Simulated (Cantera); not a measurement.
# Adiabatic ignition

An adiabatic, constant-volume homogeneous reactor starts with CO : H2 : CH4 : O2 : N2 = 1 : 0.045 : 0.33 : 0.696 : 2.62 (molar parts), equivalence ratio 1.7, at 1500 K and 1.01 bar.

Model: GRI-Mech 3.0 (53 species, 325 reactions), integrated in Cantera.

```csv
t (s),T (K),P (bar),x CO,x H2,x CH4,x H2O2,x CH2CO,x CO2,x NO2
2.00e-6,1500,1.01,0.213,0.00959,0.0703,4.60e-10,1.88e-12,1.74e-7,<1e-12
5.02e-6,1500,1.01,0.213,0.00959,0.0703,2.23e-9,1.65e-11,5.11e-7,<1e-12
1.26e-5,1500,1.01,0.213,0.00959,0.0703,7.61e-9,1.32e-10,1.55e-6,<1e-12
3.17e-5,1500,1.01,0.213,0.00959,0.0703,1.46e-8,1.03e-9,4.86e-6,<1e-12
7.96e-5,1500,1.01,0.213,0.00959,0.0703,2.03e-8,9.10e-9,1.70e-5,<1e-12
0.000200,1501,1.01,0.213,0.00959,0.0699,6.37e-8,1.34e-7,9.72e-5,<1e-12
0.000502,1534,1.04,0.213,0.0106,0.0648,8.43e-7,1.68e-5,0.00126,<1e-12
0.00126,2928,2.02,0.193,0.0316,<1e-12,1.71e-7,<1e-12,0.0841,7.41e-7
0.00317,2925,2.02,0.194,0.0318,<1e-12,1.68e-7,<1e-12,0.0838,8.80e-7
0.00796,2925,2.02,0.194,0.0318,<1e-12,1.68e-7,<1e-12,0.0838,8.80e-7
0.0200,2925,2.02,0.194,0.0318,<1e-12,1.68e-7,<1e-12,0.0838,8.80e-7
0.0502,2925,2.02,0.194,0.0318,<1e-12,1.68e-7,<1e-12,0.0838,8.80e-7
0.126,2925,2.02,0.194,0.0318,<1e-12,1.68e-7,<1e-12,0.0838,8.80e-7
0.317,2925,2.02,0.194,0.0318,<1e-12,1.68e-7,<1e-12,0.0838,8.80e-7
0.796,2925,2.02,0.194,0.0318,<1e-12,1.68e-7,<1e-12,0.0838,8.80e-7
2.00,2925,2.02,0.194,0.0318,<1e-12,1.68e-7,<1e-12,0.0838,8.80e-7
```
x: mole fraction; the columns are a selection and need not sum to one.

```
Quantity                                                          Result
---------------------------------  -------------------------------------
time of steepest temperature rise                               0.682 ms
temperature at 2.00 s                                             2925 K
equilibrium temperature                                           2925 K
x(CO) at 2.00 s                      0.194 (gas-phase equilibrium 0.194)
x(H2) at 2.00 s                    0.0318 (gas-phase equilibrium 0.0318)
x(CH4) at 2.00 s                   <1e-12 (gas-phase equilibrium <1e-12)
```
